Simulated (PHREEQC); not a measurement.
Part of a PHREEQC output (ion-association model, wateq4f.dat) (species under 1e-09 mol/kgw left out):

```
Initial solution 1.

-----------------------------Solution composition------------------------------

	Elements           Molality       Moles

	F                 1.421e-01   1.421e-01
	Na                3.700e-03   3.700e-03
	P                 5.500e-02   5.500e-02
	Si                2.200e-02   2.200e-02

----------------------------Description of solution----------------------------

                                       pH  =   1.381      Charge balance
                                       pe  =   4.000
                        Activity of water  =   0.998
                 Ionic strength (mol/kgw)  =   7.531e-02
                       Mass of water (kg)  =   1.000e+00
                 Total alkalinity (eq/kg)  =  -1.934e-01
                       Temperature (°C)  =  25.00
                  Electrical balance (eq)  =  -1.612e-13
 Percent error, 100*(Cat-|An|)/(Cat+|An|)  =  -0.00
                               Iterations  =  12
                                  Total H  = 1.112287e+02
                                  Total O  = 5.572663e+01

----------------------------Distribution of species----------------------------

                                               Log       Log       Log    mole V
   Species          Molality    Activity  Molality  Activity     Gamma  cm³/mol

   H+              4.971e-02   4.161e-02    -1.304    -1.381    -0.077      0.00
   H2O             5.551e+01   9.976e-01     1.744    -0.001     0.000     18.07
F             1.421e-01
   SiF6-2          2.190e-02   9.004e-03    -1.660    -2.046    -0.386     (0)
   HF              9.975e-03   1.015e-02    -2.001    -1.994     0.008     (0)
   H2F2            2.638e-04   2.684e-04    -3.579    -3.571     0.008     (0)
   F-              2.078e-04   1.626e-04    -3.682    -3.789    -0.106     (0)
   HF2-            8.091e-06   6.333e-06    -5.092    -5.198    -0.106     (0)
   NaF             2.720e-07   2.768e-07    -6.565    -6.558     0.008     (0)
Na            3.700e-03
   Na+             3.700e-03   2.958e-03    -2.432    -2.529    -0.097     (0)
   NaF             2.720e-07   2.768e-07    -6.565    -6.558     0.008     (0)
P             5.500e-02
   H3PO4           4.559e-02   4.639e-02    -1.341    -1.334     0.008     (0)
   H2PO4-          9.406e-03   7.573e-03    -2.027    -2.121    -0.094     (0)
   HPO4-2          2.748e-08   1.130e-08    -7.561    -7.947    -0.386     (0)
Si            2.200e-02
   SiF6-2          2.190e-02   9.004e-03    -1.660    -2.046    -0.386     (0)
   H4SiO4          1.044e-04   1.062e-04    -3.981    -3.974     0.008     (0)

------------------------------Saturation indices-------------------------------

  Phase               SI** log IAP   log K(298 K,   1 atm)

  Chalcedony       -0.42     -3.97   -3.55  SiO2
  Cristobalite     -0.38     -3.97   -3.59  SiO2
  H2(g)           -10.76    -13.91   -3.15  H2
  H2O(g)           -1.51     -0.00    1.51  H2O
  O2(g)           -61.67    -64.56   -2.89  O2
  Quartz            0.01     -3.97   -3.98  SiO2
  Silicagel        -0.95     -3.97   -3.02  SiO2
  SiO2(a)          -1.26     -3.97   -2.71  SiO2

**For a gas, SI = log10(fugacity). Fugacity = pressure * phi / 1 atm.
  For ideal gases, phi = 1.
```

Question: What share of the F does its main species hold, and what mean charge does dissolved F carry?

Answer: SiF6-2 holds 92 % of the F; over all its species the charge per F is -0.31.

This is a speciation only: nothing precipitates in the calculation. Complexes and solids missing from the database can't appear. H3PO4, which wateq4f.dat lacks, is added to it with the constant of phreeqc.dat. SiF6-2 is the database's only silicon fluoride. Rows of some solids may be left out of the saturation table. The pe isn't typed and stays at its default of 4, so the indices of metals, sulfur and redox gases mean little.
